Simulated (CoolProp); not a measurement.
A single-stage vapour-compression cycle with the fluid: evaporating at 207.15 K (dew point), condensing at 249.15 K (bubble point), superheat 2 K, subcooling 5 K, compressor efficiency 0.75, no pressure losses. The same conditions are run with several fluids, on thermodynamics alone (safety and materials aside).

Values from CoolProp's reference Helmholtz-energy equation of state of each fluid (hydrogen sulfide: Lemmon 2006; R22: Kamei 1995; C2F6 (R116): Lemmon 2006; ammonia: Gao 2020; R1234yf: Lemmon 2022; propane: Lemmon 2009).

```tsv
fluid	cooling COP	pressure ratio	discharge temperature (K)	refrigerating effect (kJ/kg)	volumetric capacity (kJ/m³)
hydrogen sulfide	3.09	6.31	366.9	(withheld)	722
R22	3.21	(withheld)	319.1	210	278
C2F6 (R116)	2.88	(withheld)	258.5	74.4	1180
ammonia	(withheld)	(withheld)	414.6	1300	186
R1234yf	3.24	8.84	274.1	157	151
propane	3.27	(withheld)	289.8	370	293
```

**Question.** Fill in the missing entries.

**Answer.** 
- hydrogen sulfide, refrigerating effect (kJ/kg): 481
- R22, pressure ratio: 7.97
- C2F6 (R116), pressure ratio: 4.98
- ammonia, cooling COP: 2.98
- ammonia, pressure ratio: 10.9
- propane, pressure ratio: 6.87
